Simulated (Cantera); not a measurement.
A freely propagating, adiabatic, planar premixed flame of 7.27 % C₂H₆, 18.2 % O₂, 69.0 % N₂, 5.52 % H₂, unburnt at 575 K and 59000 Pa; mixture-averaged transport, grid criteria slope 0.08 and curve 0.16, no radiation.

Cantera simulation using GRI-Mech 3.0 (53 species, 325 reactions); the numbers are that mechanism's predictions, not measurements. Burning velocities carry a grid error of a few per cent, more on coarse grids.

Task: Predict: laminar burning velocity; thermal thickness; peak x(C₂H); peak x(HO₂); peak x(HCO).

Result: 
```
Item                         Result
------------------------  ---------
laminar burning velocity  95.8 cm/s
thermal thickness          0.640 mm
peak x(C₂H)                 5.95e-6
peak x(HO₂)                0.000316
peak x(HCO)                 5.33e-5
```
